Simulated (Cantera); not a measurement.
A perfectly stirred reactor is fed with 8.93 % C₂H₄, 19.1 % O₂, 72.0 % N₂, equivalence ratio 1.4, at 3080 Torr; it is adiabatic with a 398 K inlet, and is followed from long to short residence time, starting on the burning branch (τ in s: 0.15, 0.063, 0.026, 0.011, 0.0044, 0.0018, 0.00075, 0.00031, 0.00013, 5.3e-05, 2.2e-05, 9e-06).

Cantera simulation using GRI-Mech 3.0 (53 species, 325 reactions); the numbers are that mechanism's predictions, not measurements. GRI-Mech 3.0 was tuned for natural gas; its chemistry of ethylene as a main component is partial and can be far from experiment.

One state of this run: T (K) = 2214; x C₂H₄ = 0.000128; x O₂ = 0.00296; x CO₂ = 0.0585; x N₂O = 1.57e-7; x H₂O = 0.120; x CH₄ = 3.42e-5; x CO = 0.104. x: mole fraction; the columns are a selection and need not sum to one.

Task: Which value of τ (s) does it belong to?
A) 0.15
B) 0.00013
C) 0.063
D) 0.0018

Result: B, 0.00013
